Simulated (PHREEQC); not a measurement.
PHREEQC input (ion-association model, phreeqc.dat):

```
SOLUTION 1
  temp 25
  units mol/kgw
  pH 7 charge
  Cl 0.72
  N(-3) 0.72
  S(6) 0.059
  K 0.05939
  P 0.00013
END
```

Output (species under 1e-12 mol/kgw left out):

```
Initial solution 1.

-----------------------------Solution composition------------------------------

	Elements           Molality       Moles

	Cl                7.200e-01   7.200e-01
	K                 5.939e-02   5.939e-02
	N(-3)             7.200e-01   7.200e-01
	P                 1.300e-04   1.300e-04
	S(6)              5.900e-02   5.900e-02

----------------------------Description of solution----------------------------

                                       pH  =   1.482      Charge balance
                                       pe  =   4.000
    Specific Conductance (µS/cm,  25°C)  = 84946
                        Density (g/cm³)  =   1.01419
                               Volume (L)  =   1.03193
                        Activity of water  =   0.973
                 Ionic strength (mol/kgw)  =   8.206e-01
                       Mass of water (kg)  =   1.000e+00
                 Total alkalinity (eq/kg)  =  -5.874e-02
                       Temperature (°C)  =  25.00
                  Electrical balance (eq)  =   1.388e-17
 Percent error, 100*(Cat-|An|)/(Cat+|An|)  =   0.00
                               Iterations  =  11
                                  Total H  = 1.139514e+02
                                  Total O  = 5.574274e+01

----------------------------Distribution of species----------------------------

                                               Log       Log       Log    mole V
   Species          Molality    Activity  Molality  Activity     Gamma  cm³/mol

   H+              4.402e-02   3.297e-02    -1.356    -1.482    -0.126      0.00
   H2O             5.551e+01   9.732e-01     1.744    -0.012     0.000     18.07
Cl            7.200e-01
   Cl-             7.200e-01   4.458e-01    -0.143    -0.351    -0.208     18.86
K             5.939e-02
   K+              5.808e-02   3.548e-02    -1.236    -1.450    -0.214      9.75
   KSO4-           1.307e-03   8.691e-04    -2.884    -3.061    -0.177     34.93
   KHPO4-          4.614e-12   3.068e-12   -11.336   -11.513    -0.177     39.87
N(-3)         7.200e-01
   NH4+            6.977e-01   3.791e-01    -0.156    -0.421    -0.265     18.48
   NH4SO4-         2.228e-02   1.702e-02    -1.652    -1.769    -0.117     40.41
   NH3             5.425e-09   6.553e-09    -8.266    -8.184     0.082     24.42
P             1.300e-04
   H3PO4           9.459e-05   1.143e-04    -4.024    -3.942     0.082     47.41
   H2PO4-          3.541e-05   2.354e-05    -4.451    -4.628    -0.177     34.96
   HPO4-2          2.452e-10   4.434e-11    -9.610   -10.353    -0.743     10.01
   KHPO4-          4.614e-12   3.068e-12   -11.336   -11.513    -0.177     39.87
S(6)          5.900e-02
   NH4SO4-         2.228e-02   1.702e-02    -1.652    -1.769    -0.117     40.41
   SO4-2           2.079e-02   3.486e-03    -1.682    -2.458    -0.776     17.81
   HSO4-           1.462e-02   1.117e-02    -1.835    -1.952    -0.117     41.03
   KSO4-           1.307e-03   8.691e-04    -2.884    -3.061    -0.177     34.93

------------------------------Saturation indices-------------------------------

  Phase               SI** log IAP   log K(298 K,   1 atm)

  H2(g)           -11.01    -14.11   -3.10  H2
  H2O(g)           -1.51     -0.01    1.50  H2O
  NH3(g)           -9.98     -8.18    1.80  NH3
  O2(g)           -61.28    -64.18   -2.89  O2
  Sylvite          -2.70     -1.80    0.90  KCl

**For a gas, SI = log10(fugacity). Fugacity = pressure * phi / 1 atm.
  For ideal gases, phi = 1.
```

Precipitation was switched off in this run. Ionic strength above about 0.7 mol/kgw puts this run outside the model's range. Rows of some solids may be left out of the saturation table. The pe isn't typed and stays at its default of 4, so the indices of metals, sulfur and redox gases mean little.
